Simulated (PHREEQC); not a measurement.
NaOH is added in steps, without added water, to 1 kg of water holding 0.0054 mol H2SiF6, at 20 °C. Oxygen alone is held at its pressure in air (log pO2 = -0.68). CO2 from the air is kept out. No solid was allowed to form.

Base run: PHREEQC, ion-association model, wateq4f.dat. Each further column changes one thing. The table gives H3SiO4- (mol/kgw).

```
NaOH added (mol)      base  all activity coefficients set to 1  database phreeqc.dat  Davies equation for every ion  metal-ligand complexes left out
----------------  --------  ----------------------------------  --------------------  -----------------------------  -------------------------------
0                 9.31e-12                            8.15e-12              9.15e-12                       9.40e-12                         9.31e-12
0.0051            1.59e-11                            1.39e-11              1.57e-11                       1.61e-11                         1.59e-11
0.0102            7.61e-11                            6.77e-11              7.56e-11                       7.69e-11                         7.62e-11
0.01275           5.50e-10                            5.16e-10              5.48e-10                       5.54e-10                         5.53e-10
0.01785            9.18e-9                             8.58e-9               9.17e-9                        9.26e-9                          9.28e-9
0.02295            4.27e-8                             3.96e-8               4.27e-8                        4.32e-8                          4.33e-8
0.02805            1.34e-7                             1.23e-7               1.34e-7                        1.35e-7                          1.36e-7
0.03315           0.000741                            0.000741              0.000741                       0.000741                         0.000741
0.03825            0.00500                             0.00502               0.00500                        0.00500                          0.00500
0.0408             0.00515                             0.00519               0.00515                        0.00515                          0.00515
0.0459             0.00498                             0.00508               0.00498                        0.00496                          0.00498
0.051              0.00477                             0.00493               0.00478                        0.00474                          0.00477
```

In at least one series the solution becomes supersaturated in solids that the run did not let form, among them SiO2(a). SiF6-2 is the database's only silicon fluoride. phreeqc.dat and wateq4f.dat share most of their constants, so their agreement is no independent check.
